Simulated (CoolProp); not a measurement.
Acetone at 298.15 K and 0.00767 MPa is compressed adiabatically to 0.0391 MPa with isentropic efficiency 0.6. Each further row changes one setting.

Computed with CoolProp (reference Helmholtz-energy equation of state, Lemmon 2006). It is a short technical equation, of lower accuracy than the large ones.

```csv
case,work (kJ/kg),final temperature (K),final density (kg/m³)
as stated,126,387.3,0.712
efficiency 1,75.3,354.5,0.781
efficiency 0.65,116,381.1,0.724
```
